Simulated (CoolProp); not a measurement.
A single-stage vapour-compression cycle with the fluid: evaporating at 226.15 K (dew point), condensing at 276.15 K (bubble point), superheat 0 K, subcooling 5 K, compressor efficiency 0.6, no pressure losses. The same conditions are run with several fluids, on thermodynamics alone (safety and materials aside).

Values from CoolProp's reference Helmholtz-energy equation of state of each fluid (R1234ze(E): Thol 2016; R227EA: Lemmon 2016; R407C: Lemmon 2003; isobutane: Bücker 2006; fluoroethane (R161): Wu 2012; R404A: Lemmon 2003). Blends and air are pseudo-pure fits.

| fluid | cooling COP | pressure ratio | discharge temperature (K) | refrigerating effect (kJ/kg) | volumetric capacity (kJ/m³) |
|---|---|---|---|---|---|
| R1234ze(E) | 2.28 | 9.69 | 311.3 | 154 | 236 |
| R227EA | 2.17 | 10.1 | 290.7 | 96.2 | 191 |
| R407C | 1.95 | 10.5 | 350.5 | 186 | 522 |
| isobutane | 2.33 | 8.79 | 312.3 | 297 | 184 |
| fluoroethane (R161) | 2.31 | 7.49 | 353.3 | 344 | 579 |
| R404A | 2.18 | 7.12 | 314.0 | 142 | 726 |
